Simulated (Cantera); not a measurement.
A perfectly stirred reactor is fed with 3.87 % C2H6, 20.2 % O2, 75.9 % N2, equivalence ratio 0.67, at 0.987 atm; it is adiabatic with a 425 K inlet, and is followed from long to short residence time, starting on the burning branch (τ in s: 0.13, 0.051, 0.02, 0.0076, 0.003, 0.0011, 0.00044, 0.00017, 6.6e-05, 2.6e-05).

Detailed kinetics in Cantera: GRI-Mech 3.0 (53 species, 325 reactions).

x: mole fraction; the columns are a selection and need not sum to one.

```tsv
τ (s)	T (K)	x C2H6	x O2	x H2	x H2O2	x CH3	x O
0.13	1912	6.27e-7	0.0649	0.000193	?	6.01e-7	0.000245
0.051	1904	1.28e-6	0.0650	0.000324	?	1.01e-6	0.000411
0.020	1891	2.52e-6	0.0652	0.000553	?	1.78e-6	0.000701
0.0076	1871	5.04e-6	0.0656	0.000934	?	3.50e-6	0.00119
0.0030	1841	9.92e-6	0.0665	0.00147	?	7.18e-6	0.00186
0.0011	1794	2.17e-5	0.0681	0.00225	?	1.63e-5	0.00278
0.00044	1733	4.91e-5	0.0709	0.00310	?	3.66e-5	0.00353
0.00017	1635	0.000160	0.0781	0.00421	?	0.000110	0.00313
6.6e-5	425	0.0387	0.202	<1e-12	<1e-12	<1e-12	<1e-12
2.6e-5	425	0.0387	0.202	<1e-12	<1e-12	<1e-12	<1e-12
```

Fill in the missing entries.


- 0.13, x H2O2: 6.35e-8
- 0.051, x H2O2: 8.54e-8
- 0.020, x H2O2: 1.19e-7
- 0.0076, x H2O2: 1.69e-7
- 0.0030, x H2O2: 2.36e-7
- 0.0011, x H2O2: 3.42e-7
- 0.00044, x H2O2: 4.92e-7
- 0.00017, x H2O2: 7.65e-7
